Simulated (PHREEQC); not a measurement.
PHREEQC input (ion-association model, phreeqc.dat):

```
SOLUTION 1
  temp 25
  units mol/kgw
  pH 7 charge
  F 0.25
  P 0.0016
END
```

Output (species under 1e-10 mol/kgw left out):

```
Initial solution 1.

-----------------------------Solution composition------------------------------

	Elements           Molality       Moles

	F                 2.500e-01   2.500e-01
	P                 1.600e-03   1.600e-03

----------------------------Description of solution----------------------------

                                       pH  =   1.768      Charge balance
                                       pe  =   4.000
    Specific Conductance (µS/cm,  25°C)  = 6614
                        Density (g/cm³)  =   0.99917
                               Volume (L)  =   1.00600
                        Activity of water  =   0.996
                 Ionic strength (mol/kgw)  =   1.915e-02
                       Mass of water (kg)  =   1.000e+00
                 Total alkalinity (eq/kg)  =  -2.516e-01
                       Temperature (°C)  =  25.00
                  Electrical balance (eq)  =  -5.729e-12
 Percent error, 100*(Cat-|An|)/(Cat+|An|)  =  -0.00
                               Iterations  =   9
                                  Total H  = 1.112672e+02
                                  Total O  = 5.551262e+01

----------------------------Distribution of species----------------------------

                                               Log       Log       Log    mole V
   Species          Molality    Activity  Molality  Activity     Gamma  cm³/mol

   H+              1.915e-02   1.707e-02    -1.718    -1.768    -0.050      0.00
   H2O             5.551e+01   9.955e-01     1.744    -0.002     0.000     18.07
F             2.500e-01
   HF              2.227e-01   2.237e-01    -0.652    -0.650     0.002     12.50
   F-              1.006e-02   8.741e-03    -1.998    -2.058    -0.061     -1.21
   HF2-            8.597e-03   7.504e-03    -2.066    -2.125    -0.059     22.16
P             1.600e-03
   H3PO4           1.099e-03   1.104e-03    -2.959    -2.957     0.002     47.41
   H2PO4-          5.007e-04   4.394e-04    -3.300    -3.357    -0.057     33.33
   HPO4-2          2.715e-09   1.598e-09    -8.566    -8.796    -0.230      7.11

------------------------------Saturation indices-------------------------------

  Phase               SI** log IAP   log K(298 K,   1 atm)

  H2(g)           -11.58    -14.69   -3.10  H2
  H2O(g)           -1.50     -0.00    1.50  H2O
  O2(g)           -60.12    -63.01   -2.89  O2

**For a gas, SI = log10(fugacity). Fugacity = pressure * phi / 1 atm.
  For ideal gases, phi = 1.
```

No solid was allowed to form. Complexes and solids missing from the database can't appear. Rows of some solids may be left out of the saturation table. The pe isn't typed and stays at its default of 4, so the indices of metals, sulfur and redox gases mean little. The printed conductance leaves out ions that have no diffusion coefficient in the database.
